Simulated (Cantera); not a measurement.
## CH3SiH3 + H2 (silicon carbide growth)

Charge: 1 mol CH3SiH3, 28 mol H2.

Cantera equilibrium calculation (NASA polynomials, part measured and part estimated; ideal gas, pure solids and liquids). Candidate condensed phases: C, C6H6, C7H8, C8H18, Si, SiC; 87 gas species. The feed counts by its element totals alone. Mutual solubility and eutectic melting of coexisting phases are not modelled. The numbers say what is thermodynamically allowed, not how fast it happens.

Question: Map the stable condensed phases over T = 1373, 1473, 1573, 1673, 1773, 1873, 1973, 2073, 2173 K and P in Pa = 100, 240, 560, 1300, 3200, 7500, 18000, 42000, 100000.

Answer: 
```
T in K \ P in Pa
            100    240    560   1300   3200   7500  18000  42000 100000
   2173       A      B      B      C      C      C      C      C      C
   2073       B      B      C      C      C      C      C      C      C
   1973       B      C      C      C      C      C      C      C      C
   1873       C      C      C      C      C      C      C      C      C
   1773       C      C      C      C      C      C      C      C      C
   1673       C      C      C      C      C      C      C      C      C
   1573       C      C      C      C      C      C      C      C      D
   1473       C      C      C      C      C      C      C      D      D
   1373       C      C      C      C      C      C      D      D      D
```
A: C; B: C + SiC; C: SiC; D: Si + SiC.
